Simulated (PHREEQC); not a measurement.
# Hard or scaling water

Consider water at 25 °C with 0.0038 mol/kgw SrCl2, 0.0068 mol/kgw Na2SO4 and 0.0021 mol/kgw NaCl. Closed to the air; pH follows from the charge balance.

Equilibrium calculation in PHREEQC: ion-association model, wateq4f.dat.

Q: Give the saturation index SI = log(IAP/K) of Mirabilite (Na2SO4:10H2O), Celestite (SrSO4), Halite (NaCl), before anything precipitates. Which could form?

A: Mirabilite -5.17; Celestite +1.30; Halite -5.55. Supersaturated: Celestite.

A positive SI says that a solid can form, not how fast.
